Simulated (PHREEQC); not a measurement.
PHREEQC input (ion-association model, phreeqc.dat):

```
SOLUTION 1
  temp 25
  units mol/kgw
  pH 7 charge
  Cl 0.13
  Li 0.13
  C(4) 0.00062
  Na 0.00062
  Br 0.0046
  K 0.0046
END
```

Output (species under 1e-12 mol/kgw left out):

```
Initial solution 1.

-----------------------------Solution composition------------------------------

	Elements           Molality       Moles

	Br                4.600e-03   4.600e-03
	C(4)              6.200e-04   6.200e-04
	Cl                1.300e-01   1.300e-01
	K                 4.600e-03   4.600e-03
	Li                1.300e-01   1.300e-01
	Na                6.200e-04   6.200e-04

----------------------------Description of solution----------------------------

                                       pH  =   8.064      Charge balance
                                       pe  =   4.000
    Specific Conductance (µS/cm,  25°C)  = 12784
                        Density (g/cm³)  =   1.00072
                               Volume (L)  =   1.00539
                        Activity of water  =   0.995
                 Ionic strength (mol/kgw)  =   1.352e-01
                       Mass of water (kg)  =   1.000e+00
                 Total alkalinity (eq/kg)  =   6.200e-04
                       Total CO2 (mol/kg)  =   6.200e-04
                       Temperature (°C)  =  25.00
                  Electrical balance (eq)  =  -1.223e-13
 Percent error, 100*(Cat-|An|)/(Cat+|An|)  =  -0.00
                               Iterations  =   5
                                  Total H  = 1.110130e+02
                                  Total O  = 5.550807e+01

----------------------------Distribution of species----------------------------

                                               Log       Log       Log    mole V
   Species          Molality    Activity  Molality  Activity     Gamma  cm³/mol

   OH-             1.581e-06   1.167e-06    -5.801    -5.933    -0.132     -3.64
   H+              1.062e-08   8.631e-09    -7.974    -8.064    -0.090      0.00
   H2O             5.551e+01   9.954e-01     1.744    -0.002     0.000     18.07
Br            4.600e-03
   Br-             4.600e-03   3.350e-03    -2.337    -2.475    -0.138     24.86
C(4)          6.200e-04
   HCO3-           6.039e-04   4.650e-04    -3.219    -3.333    -0.114     25.31
   CO2             8.787e-06   9.065e-06    -5.056    -5.043     0.014     34.43
   CO3-2           7.187e-06   2.526e-06    -5.143    -5.597    -0.454     -3.94
   NaHCO3          1.207e-07   1.245e-07    -6.918    -6.905     0.014      1.80
   NaCO3-          2.929e-08   2.240e-08    -7.533    -7.650    -0.116     -0.08
   (CO2)2          1.462e-12   1.508e-12   -11.835   -11.822     0.014     68.87
Cl            1.300e-01
   Cl-             1.300e-01   9.680e-02    -0.886    -1.014    -0.128     18.39
K             4.600e-03
   K+              4.600e-03   3.412e-03    -2.337    -2.467    -0.130      9.28
Li            1.300e-01
   Li+             1.300e-01   1.012e-01    -0.886    -0.995    -0.109     -1.10
Na            6.200e-04
   Na+             6.199e-04   4.761e-04    -3.208    -3.322    -0.115     -1.03
   NaHCO3          1.207e-07   1.245e-07    -6.918    -6.905     0.014      1.80
   NaCO3-          2.929e-08   2.240e-08    -7.533    -7.650    -0.116     -0.08

------------------------------Saturation indices-------------------------------

  Phase               SI** log IAP   log K(298 K,   1 atm)

  CO2(g)           -3.57     -5.04   -1.47  CO2
  H2(g)           -24.18    -27.28   -3.10  H2
  H2O(g)           -1.50     -0.00    1.50  H2O
  Halite           -5.91     -4.34    1.57  NaCl
  O2(g)           -34.94    -37.83   -2.89  O2
  Sylvite          -4.38     -3.48    0.90  KCl

**For a gas, SI = log10(fugacity). Fugacity = pressure * phi / 1 atm.
  For ideal gases, phi = 1.
```

No solid was allowed to form. Complexes and solids missing from the database can't appear. Rows of some solids may be left out of the saturation table. The pe isn't typed and stays at its default of 4, so the indices of metals, sulfur and redox gases mean little.
